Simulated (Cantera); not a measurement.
## Sublimation and decomposition of ceramics: SiC + Si + H2

Input: 1 mol SiC, 0.29 mol Si, a varied amount of H2, at 15.0 mbar.

Method: chemical equilibrium by Gibbs-energy minimisation in Cantera with the NASA 1993 tables (ideal gas, pure condensed phases). Candidate condensed phases: C, C6H6, C7H8, C8H18, Si, SiC; 87 gas species. Mutual solubility and eutectic melting of coexisting phases are not modelled. Kinetics and transport are ignored.

Stable condensed phases:

```
T in K \ n(H2) in mol
         0.17 0.33 0.63  1.2  2.3  4.4  8.5
   2550     A    B    B    B    C    C    D
   2500     A    A    B    B    B    C    C
   2450     A    A    A    B    B    B    B
   2400     A    A    A    A    B    B    B
   2350     A    A    A    A    B    B    B
   2300     A    A    A    A    A    B    B
   2250     A    A    A    A    A    A    B
   2200     A    A    A    A    A    A    A
   2150     A    A    A    A    A    A    A
   2100     A    A    A    A    A    A    A
```

A: Si + SiC; B: SiC; C: C + SiC; D: C.
